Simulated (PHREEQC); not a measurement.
Part of a PHREEQC output (ion-association model, phreeqc.dat) (species under 1e-09 mol/kgw left out):

```
Initial solution 1.

-----------------------------Solution composition------------------------------

	Elements           Molality       Moles

	C(4)              1.000e-01   1.000e-01
	Cl                3.200e-02   3.200e-02
	Na                2.341e-01   2.341e-01
	P                 2.100e-03   2.100e-03

----------------------------Description of solution----------------------------

                                       pH  =  11.129      Charge balance
                                       pe  =   4.000
    Specific Conductance (µS/cm,  20°C)  = 13374
                        Density (g/cm³)  =   1.01066
                               Volume (L)  =   1.00206
                        Activity of water  =   0.994
                 Ionic strength (mol/kgw)  =   2.473e-01
                       Mass of water (kg)  =   1.000e+00
                 Total alkalinity (eq/kg)  =   2.000e-01
                       Total CO2 (mol/kg)  =   1.000e-01
                       Temperature (°C)  =  20.00
                  Electrical balance (eq)  =   2.007e-14
 Percent error, 100*(Cat-|An|)/(Cat+|An|)  =   0.00
                               Iterations  =  10
                                  Total H  = 1.110193e+02
                                  Total O  = 5.581594e+01

----------------------------Distribution of species----------------------------

                                               Log       Log       Log    mole V
   Species          Molality    Activity  Molality  Activity     Gamma  cm³/mol

   OH-             1.326e-03   9.170e-04    -2.877    -3.038    -0.160     -3.64
   H2O             5.551e+01   9.945e-01     1.744    -0.002     0.000     18.05
C(4)          1.000e-01
   CO3-2           5.331e-02   1.555e-02    -1.273    -1.808    -0.535     -3.87
   NaCO3-          4.275e-02   3.166e-02    -1.369    -1.499    -0.130      0.01
   HCO3-           3.729e-03   2.741e-03    -2.428    -2.562    -0.134     25.30
   NaHCO3          2.118e-04   2.242e-04    -3.674    -3.649     0.025      1.80
   CO2             4.656e-08   4.929e-08    -7.332    -7.307     0.025     34.19
Cl            3.200e-02
   Cl-             3.200e-02   2.246e-02    -1.495    -1.649    -0.154     18.32
Na            2.341e-01
   Na+             1.910e-01   1.413e-01    -0.719    -0.850    -0.131     -1.14
   NaCO3-          4.275e-02   3.166e-02    -1.369    -1.499    -0.130      0.01
   NaHCO3          2.118e-04   2.242e-04    -3.674    -3.649     0.025      1.80
   NaHPO4-         1.501e-04   1.103e-04    -3.824    -3.957    -0.134     50.08
P             2.100e-03
   HPO4-2          1.435e-03   4.003e-04    -2.843    -3.398    -0.554      8.53
   PO4-3           5.152e-04   2.196e-05    -3.288    -4.658    -1.370    -19.26
   NaHPO4-         1.501e-04   1.103e-04    -3.824    -3.957    -0.134     50.08
   H2PO4-          6.701e-08   4.925e-08    -7.174    -7.308    -0.134     34.00

------------------------------Saturation indices-------------------------------

  Phase               SI** log IAP   log K(293 K,   1 atm)

  CO2(g)           -5.90     -7.31   -1.41  CO2
  H2(g)           -30.30    -33.39   -3.09  H2
  H2O(g)           -1.64     -0.00    1.63  H2O
  Halite           -4.06     -2.50    1.57  NaCl
  O2(g)           -24.40    -27.25   -2.85  O2

**For a gas, SI = log10(fugacity). Fugacity = pressure * phi / 1 atm.
  For ideal gases, phi = 1.
```

**Question.** What share of the Na does its main species hold, and what mean charge does dissolved Na carry?

**Answer.** Na+ holds 82 % of the Na; over all its species the charge per Na is 0.63.

Precipitation was switched off in this run. Species that the database lacks are ignored. Rows of some solids may be left out of the saturation table. The pe isn't typed and stays at its default of 4, so the indices of metals, sulfur and redox gases mean little.
